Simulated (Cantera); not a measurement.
A perfectly stirred reactor is fed with 0.248 % C2H4, 0.605 % O2, 99.1 % N2, equivalence ratio 1.2, at 6.70 bar; it is held at 1375 K, and followed from long to short residence time.

Detailed kinetics in Cantera: GRI-Mech 3.0 (53 species, 325 reactions). GRI-Mech 3.0 was tuned for natural gas; its chemistry of ethylene as a main component is partial and can be far from experiment.

x: mole fraction; the columns are a selection and need not sum to one.

| τ (s) | x C2H4 | x O2 | x CO | x HCO | x NO2 |
|---|---|---|---|---|---|
| 0.62 | 2.51e-5 | 0.000149 | 0.00167 | 1.62e-10 | 3.90e-10 |
| 0.28 | 3.25e-5 | 0.000203 | 0.00177 | 3.43e-10 | 7.04e-10 |
| 0.13 | 4.14e-5 | 0.000276 | 0.00189 | 7.30e-10 | 1.14e-9 |
| 0.060 | 5.27e-5 | 0.000376 | 0.00203 | 1.59e-9 | 1.68e-9 |
| 0.027 | (withheld) | (withheld) | 0.00221 | (withheld) | (withheld) |
| 0.013 | (withheld) | (withheld) | (withheld) | (withheld) | 2.50e-9 |
| 0.0058 | 0.000124 | 0.00103 | 0.00264 | 1.69e-8 | 2.45e-9 |
| 0.0026 | 0.000190 | 0.00150 | 0.00284 | 3.61e-8 | 1.98e-9 |
| 0.0012 | 0.000307 | 0.00212 | 0.00289 | 7.17e-8 | 1.39e-9 |

Q: Some entries are withheld; supply them.

A: 
- 0.027, x C2H4: 6.81e-5
- 0.027, x O2: 0.000524
- 0.027, x HCO: 3.59e-9
- 0.027, x NO2: 2.20e-9
- 0.013, x C2H4: 8.82e-5
- 0.013, x O2: 0.000717
- 0.013, x CO: 0.00240
- 0.013, x HCO: 7.55e-9
